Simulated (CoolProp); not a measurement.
A single-stage vapour-compression cycle with the fluid: evaporating at 305.15 K (dew point), condensing at 344.15 K (bubble point), superheat 5 K, subcooling 8 K, compressor efficiency 0.65, no pressure losses. The same conditions are run with several fluids, on thermodynamics alone (safety and materials aside).

Values from CoolProp's reference Helmholtz-energy equation of state of each fluid (R1234yf: Lemmon 2022; R1224YDZ: Akasaka 2023; ammonia: Gao 2020; c-C4F8 (RC318): Platzer 1990; R142b: Lemmon 2006; tetrahydrofuran: Fiedler 2023). The equations of Platzer and Polt are older, rougher fits.

```
fluid            cooling COP  pressure ratio  discharge temperature (K)  refrigerating effect (kJ/kg)  volumetric capacity (kJ/m³)
---------------  -----------  --------------  -------------------------  ----------------------------  ---------------------------
R1234yf                 3.92            2.53                        [?]                          98.4                         4400
R1224YDZ                 [?]             [?]                      352.0                           128                         1480
ammonia                 4.35            2.74                      416.7                           996                         9290
c-C4F8 (RC318)          4.01             [?]                      344.2                           [?]                         2330
R142b                   4.45             [?]                      360.0                           [?]                         2870
tetrahydrofuran         4.78            4.08                      377.1                           390                          322
```

Fill in the missing entries.


- R1234yf, discharge temperature (K): 353.6
- R1224YDZ, cooling COP: 4.48
- R1224YDZ, pressure ratio: 3.13
- c-C4F8 (RC318), pressure ratio: 2.82
- c-C4F8 (RC318), refrigerating effect (kJ/kg): 68.8
- R142b, pressure ratio: 2.72
- R142b, refrigerating effect (kJ/kg): 159

The compression ends wet for: c-C4F8 (RC318).
